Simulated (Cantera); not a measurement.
Cantera run:

```python
import numpy as np
import cantera as ct

gas_names = """
    H H2 N NH NH2 NH3 N2 N2H2 N2H4 Ti
""".split()
cond_names = """
    Ti(a) Ti(b) Ti(L) TiN(s) TiN(L)
""".split()


def load(file, names, dense=False):
    # The tables refer to 1 bar. Condensed volumes are neglected.
    table = {s.name: s for s in ct.Species.list_from_file(file)}
    out = []
    for n in names:
        d = dict(table[n].input_data)
        d["thermo"] = dict(d["thermo"], **{"reference-pressure": 1e5})
        if dense:
            d["equation-of-state"] = {"model": "constant-volume", "density": "1e6 g/cm^3"}
        out.append(ct.Species.from_dict(d))
    return out


gas = ct.Solution(thermo="ideal-gas", species=load("nasa_gas.yaml", gas_names))
cond = {s.name: ct.Solution(thermo="fixed-stoichiometry", species=[s], name=s.name)
        for s in load("nasa_condensed.yaml", cond_names, dense=True)}
atoms = {
    'TiN': {'Ti': 1, 'N': 1},
    'H2': {'H': 2},
}
top_T = {}  # K; cautious upper limits of use, not melting points


def equilibrate(T, P, feed):
    n = {}
    for name, mol in feed.items():
        for a, k in atoms[name].items():
            n[a] = n.get(a, 0.0) + k * mol
    gas.TPX = T, P, n
    mass = sum(n.values()) * gas.mean_molecular_weight
    gas.equilibrate("TP")
    valid = [c for c in cond.values() if c.min_temp <= T <= top_T.get(c.name, c.max_temp)]
    mix = ct.Mixture([(gas, mass / gas.mean_molecular_weight)] + [(c, 0.0) for c in valid])
    mix.T, mix.P = T, P
    mix.equilibrate("TP", solver="vcs", rtol=1e-11, max_steps=5000)
    return mix


results = []
feed = {'TiN': 1, 'H2': 0.1}  # mol
T = 2848.15  # K
for P in [1, 4.6, 22, 100, 460, 2200, 10000, 46000, 220000, 1000000]:
    mix = equilibrate(T, P, feed)
    results.append((T, P, feed, dict(zip(mix.species_names, mix.species_moles))))

top = {s: max(r[3][s] / sum(r[3][g] for g in gas_names) for r in results) for s in gas_names}
cols = sorted((s for s in top if top[s] > 1e-05), key=lambda s: -top[s])[:5]
seen = [c for c in cond_names if any(r[3].get(c, 0) > 1e-12 for r in results)]
print("log10 of partial pressures in bar; condensed amounts in mol")
print(f"{'P/Pa':>10s}" + "".join(f"{s[:9]:>10s}" for s in cols + seen))
for T, P, feed, n in results:
    ng = sum(n[g] for g in gas_names)
    print(f"{P:10.4g}" + "".join(f"{np.log10(max(n[s] / ng * P / 1e5, 1e-99)):10.3f}" for s in cols)
          + "".join(f"{n.get(c, 0):10.4g}" for c in seen))
```

It prints:

```
log10 of partial pressures in bar; condensed amounts in mol
      P/Pa        H2        Ti        N2         H         N    TiN(s)
         1    -9.830    -5.231    -5.532    -5.930    -8.070         0
       4.6    -8.505    -4.568    -4.869    -5.267    -7.738         0
        22    -7.149    -3.888    -4.189    -4.589    -7.398         0
       100    -5.849    -3.230    -3.531    -3.939    -7.069         0
       460    -4.586    -2.565    -2.866    -3.308    -6.737         0
      2200    -3.423    -1.881    -2.182    -2.726    -6.395         0
     1e+04    -1.275    -1.785    -2.086    -1.652    -6.347    0.9744
   4.6e+04    -0.425    -1.785    -2.086    -1.227    -6.347     0.996
   2.2e+05     0.309    -1.785    -2.086    -0.860    -6.347    0.9992
     1e+06     0.986    -1.785    -2.086    -0.522    -6.347    0.9998
```

Equilibrium computed with Cantera from the NASA thermochemical tables; the gas is ideal and each condensed phase is pure. TiN: taken at fixed stoichiometry.
